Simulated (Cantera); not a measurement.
An adiabatic, constant-volume homogeneous reactor starts with C2H4 : O2 : N2 = 1 : 5.66 : 48.1 (molar parts), equivalence ratio 0.53, at 1523 K and 4.93 atm. Integrator tolerance rtol = 1e-08.

Detailed kinetics in Cantera: GRI-Mech 3.0 (53 species, 325 reactions). GRI-Mech 3.0 was tuned for natural gas; its chemistry of ethylene as a main component is partial and can be far from experiment.

Q: What does this change do: pressure from 4.93 atm to 3.65 atm?

A: 
| quantity | before | after |
|---|---|---|
| time of steepest temperature rise | 14.7 µs | 18.7 µs |
| temperature at 8.00 s | 2312 K | 2310 K |
| equilibrium temperature | 2312 K | 2310 K |
| x(C2H4) at 8.00 s | <1e-12 (gas-phase equilibrium <1e-12) | <1e-12 (gas-phase equilibrium <1e-12) |
| x(O2) at 8.00 s | 0.0444 (gas-phase equilibrium 0.0444) | 0.0444 (gas-phase equilibrium 0.0444) |
| x(OH) at 8.00 s | 0.00187 (gas-phase equilibrium 0.00187) | 0.00199 (gas-phase equilibrium 0.00199) |
| x(C2H) at 8.00 s | <1e-12 (gas-phase equilibrium <1e-12) | <1e-12 (gas-phase equilibrium <1e-12) |
| x(N2O) at 8.00 s | 1.26e-6 (gas-phase equilibrium 1.26e-6) | 1.08e-6 (gas-phase equilibrium 1.08e-6) |

Q: What does this change do: pressure from 4.93 atm to 0.691 atm?

A: 
```json
[
 {"quantity": "time of steepest temperature rise", "before": "14.7 µs", "after": "83.6 µs"},
 {"quantity": "temperature at 8.00 s", "before": "2312 K", "after": "2291 K"},
 {"quantity": "equilibrium temperature", "before": "2312 K", "after": "2291 K"},
 {"quantity": "x(C2H4) at 8.00 s", "before": "<1e-12 (gas-phase equilibrium <1e-12)", "after": "<1e-12 (gas-phase equilibrium <1e-12)"},
 {"quantity": "x(O2) at 8.00 s", "before": "0.0444 (gas-phase equilibrium 0.0444)", "after": "0.0446 (gas-phase equilibrium 0.0446)"},
 {"quantity": "x(OH) at 8.00 s", "before": "0.00187 (gas-phase equilibrium 0.00187)", "after": "0.00281 (gas-phase equilibrium 0.00281)"},
 {"quantity": "x(C2H) at 8.00 s", "before": "<1e-12 (gas-phase equilibrium <1e-12)", "after": "<1e-12 (gas-phase equilibrium <1e-12)"},
 {"quantity": "x(N2O) at 8.00 s", "before": "1.26e-6 (gas-phase equilibrium 1.26e-6)", "after": "4.50e-7 (gas-phase equilibrium 4.50e-7)"}
]
```
